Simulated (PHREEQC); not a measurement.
PHREEQC input (Pitzer model, pitzer.dat):

```
SOLUTION 1
  temp 25
  units mol/kgw
  pH 7 charge
  S(6) 0.24
  Na 0.48
  B 0.094
  Si 6.9e-05
END
```

Output (species under 1e-10 mol/kgw left out):

```
Initial solution 1.

-----------------------------Solution composition------------------------------

	Elements           Molality       Moles

	B                 9.400e-02   9.400e-02
	Na                4.800e-01   4.800e-01
	S(6)              2.400e-01   2.400e-01
	Si                6.900e-05   6.900e-05

----------------------------Description of solution----------------------------

                                       pH  =   5.312      Charge balance
                                       pe  =   4.000
    Specific Conductance (µS/cm,  25°C)  = 33513
                        Density (g/cm³)  =   1.02873
                               Volume (L)  =   1.01087
                        Activity of water  =   0.989
                 Ionic strength (mol/kgw)  =   7.200e-01
                       Mass of water (kg)  =   1.000e+00
                 Total alkalinity (eq/kg)  =   2.378e-14
                       Temperature (°C)  =  25.00
                  Electrical balance (eq)  =  -6.227e-11
 Percent error, 100*(Cat-|An|)/(Cat+|An|)  =  -0.00
                               Iterations  =  12
                         Gamma iterations  =   4
                      Osmotic coefficient  =   0.75797
                         Density of water  =   0.99704
                                  Total H  = 1.112947e+02
                                  Total O  = 5.674849e+01

----------------------------Distribution of species----------------------------

                                                    MacInnes  MacInnes
                                MacInnes       Log       Log       Log    mole V
   Species          Molality    Activity  Molality  Activity     Gamma  cm³/mol

   H+              9.405e-06   4.877e-06    -5.027    -5.312    -0.285      0.00
   OH-             3.405e-09   2.052e-09    -8.468    -8.688    -0.220     -2.55
   H2O             5.551e+01   9.889e-01     1.744    -0.005     0.000     18.07
B             9.400e-02
   B(OH)3          9.395e-02   8.679e-02    -1.027    -1.062    -0.034     39.23
   B(OH)4-         2.008e-05   1.015e-05    -4.697    -4.994    -0.296     (0)
   B3O3(OH)4-      1.125e-05   4.064e-06    -4.949    -5.391    -0.442     (0)
   B4O5(OH)4-2     2.576e-09   1.812e-10    -8.589    -9.742    -1.153     (0)
Na            4.800e-01
   Na+             4.800e-01   2.764e-01    -0.319    -0.558    -0.240     -0.47
S(6)          2.400e-01
   SO4-2           2.400e-01   2.889e-02    -0.620    -1.539    -0.919     18.50
   HSO4-           2.194e-05   1.342e-05    -4.659    -4.872    -0.213     40.99
Si            6.900e-05
   H4SiO4          6.900e-05   6.994e-05    -4.161    -4.155     0.006     52.08
   H3SiO4-         4.125e-09   2.114e-09    -8.385    -8.675    -0.290     28.74

------------------------------Saturation indices-------------------------------

  Phase               SI** log IAP   log K(298 K,   1 atm)

  Borax            -7.23      5.24   12.46  Na2(B4O5(OH)4):8H2O
  Boric_acid,s     -1.03     -1.06   -0.03  B(OH)3
  Chalcedony       -0.60     -4.15   -3.55  SiO2
  H2O(g)           -1.51     -0.00    1.50  H2O
  Mirabilite       -1.46     -2.70   -1.24  Na2SO4:10H2O
  NaB5O8:5H2O      -6.44     -0.54    5.89  NaB5O8:5H2O
  NaBO2:4H2O       -5.89      3.68    9.57  NaBO2:4H2O
  Quartz           -0.17     -4.15   -3.98  SiO2
  SiO2(a)          -1.48     -4.15   -2.66  SiO2
  Thenardite       -2.36     -2.66   -0.30  Na2SO4

**For a gas, SI = log10(fugacity). Fugacity = pressure * phi / 1 atm.
  For ideal gases, phi = 1.
```

Precipitation was switched off in this run. Rows of some solids may be left out of the saturation table. The pe isn't typed and stays at its default of 4, so the indices of metals, sulfur and redox gases mean little.
